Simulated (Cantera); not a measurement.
An adiabatic, constant-volume homogeneous reactor starts with 2.97 % C₂H₄, 15.9 % O₂, 59.7 % N₂, 21.4 % H₂O, at 1123 K and 1.00 atm.

Cantera simulation using GRI-Mech 3.0 (53 species, 325 reactions); the numbers are that mechanism's predictions, not measurements. GRI-Mech 3.0 was tuned for natural gas; its chemistry of ethylene as a main component is partial and can be far from experiment.

One state of this run: T (K) = 2266; P (bar) = 2.05; x C₂H₄ = <1e-12; x O₂ = 0.0661; x H₂O = 0.268; x H₂O₂ = 4.00e-7; x HCO = 1.27e-10; x HO₂ = 6.02e-6; x CH₂O = 1.52e-12. x: mole fraction; the columns are a selection and need not sum to one.

Problem. Which value of t (s) does it belong to?
A. 0.000346
B. 0.00203
C. 1.00e-5
D. 0.170

Solution. D, 0.170
